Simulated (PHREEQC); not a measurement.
Solution (25 °C): 2.4 mol/kgw KCl, 0.0077 mol/kgw H3BO3 and 0.71 mol/kgw KBr. Closed to the air; pH follows from the charge balance.

All values are PHREEQC results (Pitzer model, pitzer.dat), not measurements.

Each row changes one thing in this solution. Precipitation was switched off in this run.

```
case                                              pH  B(OH)4- (mol/kgw)  B3O3(OH)4- (mol/kgw)  SI of Boric_acid,s (B(OH)3)  SI of KB5O8:4H2O (KB5O8:4H2O)
----------------------------------------------  ----  -----------------  --------------------  ---------------------------  -----------------------------
as made                                         5.51            2.32e-6               5.29e-9                        -2.27                         -10.28
temperature from 25 to 30 °C                    5.51            2.35e-6               5.38e-9                        -2.27                         -10.27
diluted 5-fold with water                       5.98            1.33e-6              1.59e-10                        -2.82                         -13.32
KCl from 2.4 to 2.64 mol/kgw                    5.50            2.26e-6               5.02e-9                        -2.28                         -10.30
KCl left out                                    5.65            2.69e-6               8.03e-9                        -2.17                         -10.34
H3BO3 from 0.0077 to 0.0385 mol/kgw             5.15            5.05e-6               2.92e-7                        -1.57                          -7.15
H3BO3 replaced by Na2B4O7 at the same molality  9.04             0.0151              0.000131                        -1.98                          -5.32
```

In brines, pH and single-ion activities rest on the MacInnes convention.
